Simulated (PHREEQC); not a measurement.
Consider water at 25 °C with 0.024 mol Al2(SO4)3, 0.019 mol NH4HF2 and 0.0024 mol Ca(HCO3)2 per kg of water. Closed to the air; pH follows from the charge balance.

Model: ion-association model, phreeqc.dat, run in PHREEQC.

Problem. Give the saturation index SI = log(IAP/K) of Fluorite (CaF2), Gibbsite (Al(OH)3), Gypsum (CaSO4:2H2O), before anything precipitates. Which could form?

Solution. Fluorite -3.97; Gibbsite -4.82; Gypsum -0.66. All of them are undersaturated. (pH 2.29.)

Fluoro complexes past AlF4- and FeF3 are missing from the database.
